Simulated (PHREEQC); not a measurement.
PHREEQC input (ion-association model, phreeqc.dat):

```
SOLUTION 1
  temp 25
  units mol/kgw
  pH 7 charge
  S(6) 0.34
  Na 0.34
  N(-3) 0.00087
END
```

Output (species under 1e-12 mol/kgw left out):

```
Initial solution 1.

-----------------------------Solution composition------------------------------

	Elements           Molality       Moles

	N(-3)             8.700e-04   8.700e-04
	Na                3.400e-01   3.400e-01
	S(6)              3.400e-01   3.400e-01

----------------------------Description of solution----------------------------

                                       pH  =   1.041      Charge balance
                                       pe  =   4.000
    Specific Conductance (µS/cm,  25°C)  = 55944
                        Density (g/cm³)  =   1.02654
                               Volume (L)  =   1.01393
                        Activity of water  =   0.987
                 Ionic strength (mol/kgw)  =   5.208e-01
                       Mass of water (kg)  =   1.000e+00
                 Total alkalinity (eq/kg)  =  -3.391e-01
                       Temperature (°C)  =  25.00
                  Electrical balance (eq)  =  -6.290e-13
 Percent error, 100*(Cat-|An|)/(Cat+|An|)  =  -0.00
                               Iterations  =   8
                                  Total H  = 1.113550e+02
                                  Total O  = 5.686622e+01

----------------------------Distribution of species----------------------------

                                               Log       Log       Log    mole V
   Species          Molality    Activity  Molality  Activity     Gamma  cm³/mol

   H+              1.192e-01   9.096e-02    -0.924    -1.041    -0.117      0.00
   H2O             5.551e+01   9.869e-01     1.744    -0.006     0.000     18.07
N(-3)         8.700e-04
   NH4+            7.322e-04   4.301e-04    -3.135    -3.366    -0.231     18.39
   NH4SO4-         1.378e-04   1.012e-04    -3.861    -3.995    -0.134     39.52
   NH3             2.390e-12   2.695e-12   -11.622   -11.570     0.052     24.42
Na            3.400e-01
   Na+             3.104e-01   2.226e-01    -0.508    -0.652    -0.144     -0.61
   NaSO4-          2.955e-02   2.038e-02    -1.529    -1.691    -0.161     20.22
S(6)          3.400e-01
   HSO4-           2.199e-01   1.615e-01    -0.658    -0.792    -0.134     40.88
   SO4-2           9.039e-02   1.826e-02    -1.044    -1.738    -0.695     17.12
   NaSO4-          2.955e-02   2.038e-02    -1.529    -1.691    -0.161     20.22
   NH4SO4-         1.378e-04   1.012e-04    -3.861    -3.995    -0.134     39.52

------------------------------Saturation indices-------------------------------

  Phase               SI** log IAP   log K(298 K,   1 atm)

  H2(g)           -10.13    -13.23   -3.10  H2
  H2O(g)           -1.51     -0.01    1.50  H2O
  NH3(g)          -13.37    -11.57    1.80  NH3
  O2(g)           -63.03    -65.93   -2.89  O2

**For a gas, SI = log10(fugacity). Fugacity = pressure * phi / 1 atm.
  For ideal gases, phi = 1.
```

No solid was allowed to form. Rows of some solids may be left out of the saturation table. The pe isn't typed and stays at its default of 4, so the indices of metals, sulfur and redox gases mean little.
